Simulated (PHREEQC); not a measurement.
PHREEQC input (ion-association model, wateq4f.dat):

```
SOLUTION 1
  temp 25
  units mol/kgw
  pH 7 charge
  Cl 0.0097
  Sr 0.0038
  S(6) 0.0068
  Na 0.0157
  F 0.00011
END
```

Output (species under 1e-08 mol/kgw left out):

```
Initial solution 1.

-----------------------------Solution composition------------------------------

	Elements           Molality       Moles

	Cl                9.700e-03   9.700e-03
	F                 1.100e-04   1.100e-04
	Na                1.570e-02   1.570e-02
	S(6)              6.800e-03   6.800e-03
	Sr                3.800e-03   3.800e-03

----------------------------Description of solution----------------------------

                                       pH  =   4.166      Charge balance
                                       pe  =   4.000
                        Activity of water  =   0.999
                 Ionic strength (mol/kgw)  =   2.988e-02
                       Mass of water (kg)  =   1.000e+00
                 Total alkalinity (eq/kg)  =  -1.100e-04
                       Temperature (°C)  =  25.00
                  Electrical balance (eq)  =   1.279e-17
 Percent error, 100*(Cat-|An|)/(Cat+|An|)  =   0.00
                               Iterations  =   9
                                  Total H  = 1.110125e+02
                                  Total O  = 5.553342e+01

----------------------------Distribution of species----------------------------

                                               Log       Log       Log    mole V
   Species          Molality    Activity  Molality  Activity     Gamma  cm³/mol

   H+              7.804e-05   6.823e-05    -4.108    -4.166    -0.058      0.00
   H2O             5.551e+01   9.994e-01     1.744    -0.000     0.000     18.07
Cl            9.700e-03
   Cl-             9.700e-03   8.197e-03    -2.013    -2.086    -0.073     (0)
F             1.100e-04
   F-              1.007e-04   8.502e-05    -3.997    -4.070    -0.074     (0)
   HF              8.641e-06   8.701e-06    -5.063    -5.060     0.003     (0)
   NaF             6.403e-07   6.448e-07    -6.194    -6.191     0.003     (0)
Na            1.570e-02
   Na+             1.547e-02   1.318e-02    -1.811    -1.880    -0.070     (0)
   NaSO4-          2.306e-04   1.974e-04    -3.637    -3.705    -0.067     (0)
   NaF             6.403e-07   6.448e-07    -6.194    -6.191     0.003     (0)
S(6)          6.800e-03
   SO4-2           5.642e-03   2.989e-03    -2.249    -2.524    -0.276     (0)
   SrSO4           9.045e-04   9.107e-04    -3.044    -3.041     0.003     (0)
   NaSO4-          2.306e-04   1.974e-04    -3.637    -3.705    -0.067     (0)
   HSO4-           2.331e-05   1.983e-05    -4.632    -4.703    -0.070     (0)
Sr            3.800e-03
   Sr+2            2.896e-03   1.562e-03    -2.538    -2.806    -0.268     (0)
   SrSO4           9.045e-04   9.107e-04    -3.044    -3.041     0.003     (0)

------------------------------Saturation indices-------------------------------

  Phase               SI** log IAP   log K(298 K,   1 atm)

  Celestite         1.30     -5.33   -6.63  SrSO4
  H2(g)           -16.33    -19.48   -3.15  H2
  H2O(g)           -1.51     -0.00    1.51  H2O
  Halite           -5.55     -3.97    1.58  NaCl
  Mirabilite       -5.17     -6.29   -1.11  Na2SO4:10H2O
  O2(g)           -50.52    -53.42   -2.89  O2
  Thenardite       -6.11     -6.28   -0.18  Na2SO4

**For a gas, SI = log10(fugacity). Fugacity = pressure * phi / 1 atm.
  For ideal gases, phi = 1.
```

This is a speciation only: nothing precipitates in the calculation. Examples of supersaturated solids here: Celestite. Others may be too. Complexes and solids missing from the database can't appear. Rows of some solids may be left out of the saturation table. The pe isn't typed and stays at its default of 4, so the indices of metals, sulfur and redox gases mean little.
